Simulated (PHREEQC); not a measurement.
PHREEQC input (ion-association model, phreeqc.dat):

```
SOLUTION 1
  temp 25
  pressure 100
  units mmol/kgw
  pH 7 charge
  F 3.2
  C(4) 0.39
  Na 0.78
  Cl 0.047
  K 0.047
END
```

Output (species under 1e-10 mol/kgw left out):

```
Initial solution 1.

-----------------------------Solution composition------------------------------

	Elements           Molality       Moles

	C(4)              3.900e-04   3.900e-04
	Cl                4.700e-05   4.700e-05
	F                 3.200e-03   3.200e-03
	K                 4.700e-05   4.700e-05
	Na                7.800e-04   7.800e-04

----------------------------Description of solution----------------------------

                                       pH  =   3.118      Charge balance
                                       pe  =   4.000
    Specific Conductance (µS/cm,  25°C)  = 397
                        Density (g/cm³)  =   1.00155
                               Volume (L)  =   0.99855
                        Activity of water  =   1.000
                 Ionic strength (mol/kgw)  =   1.621e-03
                       Mass of water (kg)  =   1.000e+00
                 Total alkalinity (eq/kg)  =  -2.420e-03
                       Total CO2 (mol/kg)  =   3.900e-04
                       Temperature (°C)  =  25.00
                           Pressure (atm)  = 100.00
                  Electrical balance (eq)  =  -4.552e-18
 Percent error, 100*(Cat-|An|)/(Cat+|An|)  =  -0.00
                               Iterations  =   8
                                  Total H  = 1.110149e+02
                                  Total O  = 5.550700e+01

----------------------------Distribution of species----------------------------

                                               Log       Log       Log    mole V
   Species          Molality    Activity  Molality  Activity     Gamma  cm³/mol

   H+              7.947e-04   7.620e-04    -3.100    -3.118    -0.018      0.00
   H2O             5.551e+01   9.999e-01     1.744    -0.000     0.000     17.99
C(4)          3.900e-04
   CO2             3.897e-04   3.899e-04    -3.409    -3.409     0.000     34.39
   HCO3-           2.658e-07   2.544e-07    -6.575    -6.594    -0.019     24.79
   (CO2)2          2.789e-09   2.790e-09    -8.555    -8.554     0.000     68.77
   NaHCO3          1.165e-10   1.165e-10    -9.934    -9.934     0.000      1.80
Cl            4.700e-05
   Cl-             4.700e-05   4.494e-05    -4.328    -4.347    -0.019     18.14
F             3.200e-03
   HF              1.616e-03   1.617e-03    -2.791    -2.791     0.000     12.70
   F-              1.565e-03   1.496e-03    -2.806    -2.825    -0.020     -1.04
   HF2-            9.302e-06   8.895e-06    -5.031    -5.051    -0.019     22.10
   NaF             6.167e-07   6.169e-07    -6.210    -6.210     0.000      7.56
K             4.700e-05
   K+              4.700e-05   4.494e-05    -4.328    -4.347    -0.020      9.34
Na            7.800e-04
   Na+             7.794e-04   7.456e-04    -3.108    -3.128    -0.019     -1.15
   NaF             6.167e-07   6.169e-07    -6.210    -6.210     0.000      7.56
   NaHCO3          1.165e-10   1.165e-10    -9.934    -9.934     0.000      1.80

------------------------------Saturation indices-------------------------------

  Phase               SI** log IAP   log K(298 K, 100 atm)

  CO2(g)           -1.88     -3.41   -1.53  CO2
  H2(g)           -14.29    -17.44   -3.15  H2
  H2O(g)           -1.47     -0.00    1.47  H2O
  Halite           -9.06     -7.47    1.59  NaCl
  O2(g)           -54.65    -57.60   -2.95  O2
  Sylvite          -9.61     -8.69    0.92  KCl

**For a gas, SI = log10(fugacity). Fugacity = pressure * phi / 1 atm.
  For ideal gases, phi = 1.
```

No solid was allowed to form. Species that the database lacks are ignored. Under pressure, the constants of complexes without a molar volume in the database are unreliable. Rows of some solids may be left out of the saturation table. The pe isn't typed and stays at its default of 4, so the indices of metals, sulfur and redox gases mean little. Solids without a molar volume get a wrong pressure term in the table.
